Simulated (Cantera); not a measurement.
A perfectly stirred reactor is fed with CH4 : O2 : N2 = 1 : 1.33 : 5.01 (molar parts), equivalence ratio 1.5, at 11.0 bar; it is adiabatic with a 350 K inlet, and is followed from long to short residence time, starting on the burning branch (τ in s: 0.12, 0.057, 0.028, 0.014, 0.0069, 0.0034, 0.0017, 0.00085, 0.00042, 0.00021, 0.0001, 5.1e-05).

Cantera simulation using GRI-Mech 3.0 (53 species, 325 reactions); the numbers are that mechanism's predictions, not measurements.

x: mole fraction; the columns are a selection and need not sum to one.

| τ (s) | T (K) | x CH4 | x O2 | x H2 | x H2O2 | x CH2CO | x NO | x NO2 |
|---|---|---|---|---|---|---|---|---|
| 0.12 | 1948 | 0.00195 | 8.00e-5 | 0.0762 | 3.96e-9 | 1.83e-6 | 6.02e-6 | 4.64e-11 |
| 0.057 | 1953 | 0.00289 | 0.000160 | 0.0727 | 7.93e-9 | 3.87e-6 | 5.72e-6 | 7.61e-11 |
| 0.028 | 1958 | 0.00396 | 0.000306 | 0.0684 | 1.54e-8 | 7.43e-6 | ___ | 1.20e-10 |
| 0.014 | 1963 | 0.00515 | 0.000570 | 0.0638 | 2.93e-8 | 1.34e-5 | ___ | 1.84e-10 |
| 0.0069 | 1965 | 0.00650 | 0.00106 | 0.0588 | 5.67e-8 | 2.37e-5 | ___ | 2.79e-10 |
| 0.0034 | 1964 | 0.00801 | 0.00197 | 0.0539 | 1.10e-7 | 4.12e-5 | ___ | 4.14e-10 |
| 0.0017 | 1953 | 0.00970 | 0.00358 | 0.0495 | 2.15e-7 | 7.06e-5 | ___ | 5.89e-10 |
| 0.00085 | 1927 | 0.0119 | 0.00667 | 0.0454 | 4.39e-7 | 0.000125 | ___ | 8.01e-10 |
| 0.00042 | 1856 | 0.0161 | 0.0143 | 0.0410 | 1.05e-6 | 0.000262 | ___ | 1.01e-9 |
| 0.00021 | 350 | 0.136 | 0.181 | <1e-12 | <1e-12 | <1e-12 | <1e-12 | <1e-12 |
| 0.00010 | 350 | 0.136 | 0.181 | <1e-12 | <1e-12 | <1e-12 | <1e-12 | <1e-12 |
| 5.1e-5 | 350 | 0.136 | 0.181 | <1e-12 | <1e-12 | <1e-12 | <1e-12 | <1e-12 |

**Question.** Fill in the missing entries.

**Answer.** 
- 0.028, x NO: 5.22e-6
- 0.014, x NO: 4.63e-6
- 0.0069, x NO: 3.95e-6
- 0.0034, x NO: 3.19e-6
- 0.0017, x NO: 2.36e-6
- 0.00085, x NO: 1.46e-6
- 0.00042, x NO: 5.45e-7
